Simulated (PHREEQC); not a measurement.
Make-up at 25 °C: 0.0017 mol/kgw HF, 0.00025 mol/kgw CsF and 0.013 mol/kgw (NH4)2SiF6. Closed to the air; pH follows from the charge balance.

The numbers come from PHREEQC with the ion-association model, wateq4f.dat.

Task: Give the saturation index SI = log(IAP/K) of Chalcedony (SiO2), SiO2(a) (SiO2), Quartz (SiO2), before anything precipitates. Which could form?

Result: Chalcedony +0.12; SiO2(a) -0.72; Quartz +0.55. Supersaturated: Chalcedony, Quartz. (pH 3.06.)

SiF6-2 is the database's only silicon fluoride.
